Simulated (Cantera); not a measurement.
Cantera with NASA thermochemical tables; ideal gases at 1 bar, condensed phases pure. Values are per mole of reaction as written; species without (g) are pure solids or liquids, kept so even where they would boil at 1 bar. VO: taken at fixed stoichiometry.

Problem. Between 1575 and 1775 K, where is each reaction favourable under standard conditions?
- V2O4 = 2 O(g) + 2 VO

Solution. 
- V2O4 = 2 O(g) + 2 VO: ΔG° is 620 kJ at 1575 K and 565 kJ at 1775 K; it stays positive (K < 1). ΔH° is 1060 kJ and ΔS° 279 J/K at 1775 K.
